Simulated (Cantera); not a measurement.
A freely propagating, adiabatic, planar premixed flame of C2H6 : O2 : N2 = 1 : 2.33 : 7 (molar parts), equivalence ratio 1.5, unburnt at 675 K and 1730 Torr; mixture-averaged transport, grid criteria slope 0.08 and curve 0.16, no radiation.

Detailed kinetics in Cantera: GRI-Mech 3.0 (53 species, 325 reactions). Burning velocities carry a grid error of a few per cent, more on coarse grids.

Question: What does this change do: inlet temperature 675 to 475 K?

Answer: 
| quantity | before | after |
|---|---|---|
| laminar burning velocity | 131 cm/s | 61.0 cm/s |
| thermal thickness | 0.146 mm | 0.189 mm |
| peak x(CH3) | 0.00558 | 0.00389 |
| peak x(CH2O) | 0.00312 | 0.00278 |
| peak x(CH4) | 0.00904 | 0.00871 |
